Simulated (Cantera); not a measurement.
A perfectly stirred reactor is fed with C2H4 : O2 : N2 = 0.0097 : 0.016 : 1 (molar parts), equivalence ratio 1.8, at 6.12 atm; it is held at 1225 K, and followed from long to short residence time.

Cantera simulation using GRI-Mech 3.0 (53 species, 325 reactions); the numbers are that mechanism's predictions, not measurements. GRI-Mech 3.0 was tuned for natural gas; its chemistry of ethylene as a main component is partial and can be far from experiment.

| quantity | before | after |
|---|---|---|
| x(C2H4) at τ = 17.0 s | 0.000302 | 4.94e-5 |
| x(O2) at τ = 17.0 s | 0.000119 | 5.35e-5 |
| x(C2H2) at τ = 17.0 s | 0.000575 | 0.000238 |
| x(NO) at τ = 17.0 s | 9.51e-11 | 4.48e-10 |
| x(CH2O) at τ = 17.0 s | 1.71e-6 | 4.76e-7 |
| x(C2H4) at τ = 0.100 s | 0.000962 | 0.000248 |
| x(O2) at τ = 0.100 s | 0.00129 | 0.000475 |
| x(C2H2) at τ = 0.100 s | 0.000309 | 0.000157 |
| x(NO) at τ = 0.100 s | 1.33e-9 | 6.29e-9 |
| x(CH2O) at τ = 0.100 s | 2.49e-5 | 5.52e-6 |

### Question
Which change was made?
A. temperature 1225 to 1275 K
B. N2 1 to 5.4 parts
C. temperature 1225 to 1250 K
D. O2 0.016 to 0.0052 parts

### Answer
B, N2 1 to 5.4 parts
